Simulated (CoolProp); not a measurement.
The fluid at 495 K and 0.238 MPa expands adiabatically to 0.0394 MPa with isentropic efficiency 1. The same conditions are run with several fluids, on thermodynamics alone (safety and materials aside).

Values from CoolProp's reference Helmholtz-energy equation of state of each fluid (R152A: Outcalt 1996; isopentane: Lemmon 2006; propylene: Lemmon 2013; p-xylene: Zhou 2012; nitrogen: Span 2000).

```csv
fluid,work (kJ/kg),final temperature (K),final density (kg/m³)
R152A,___,419.2,0.749
isopentane,___,___,0.756
propylene,___,417.7,___
p-xylene,65.0,456.2,___
nitrogen,___,___,0.447
```

Question: Some entries are withheld; supply them.

Answer: 
- R152A, work (kJ/kg): 103
- isopentane, work (kJ/kg): 97.3
- isopentane, final temperature (K): 453.9
- propylene, work (kJ/kg): 161
- propylene, final density (kg/m³): 0.478
- p-xylene, final density (kg/m³): 1.12
- nitrogen, work (kJ/kg): 207
- nitrogen, final temperature (K): 296.9
